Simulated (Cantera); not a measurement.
Source: NASA polynomial tables (part measured, part estimated), evaluated in Cantera. Values are per mole of reaction as written; species without (g) are pure solids or liquids, kept so even where they would boil at 1 bar. NbO: taken at fixed stoichiometry.

2 N₂(g) + NbO₂(g) → 2 N₂O(g) + Nb, with ΔH° = 363.2 kJ and ΔS° = -179.7 J/K at 300 K.

Q: How far is the shortcut ΔG° ≈ ΔH°(300 K) − T·ΔS°(300 K) from the full temperature-dependent value at 1098, 1148, 1198, 1248, 1298, 1348, 1398, 1448 K?

A: 
```tsv
T (K)	shortcut (kJ)	full (kJ)	difference (kJ)	difference in log10 K
1098	560.5	555.8	4.7	-0.22
1148	569.4	564.1	5.3	-0.24
1198	578.4	572.4	6.0	-0.26
1248	587.4	580.7	6.8	-0.28
1298	596.4	588.9	7.5	-0.30
1348	605.4	597.0	8.4	-0.32
1398	614.4	605.1	9.2	-0.34
1448	623.3	613.2	10.1	-0.36
```
The shortcut ignores the heat-capacity change of the reaction.
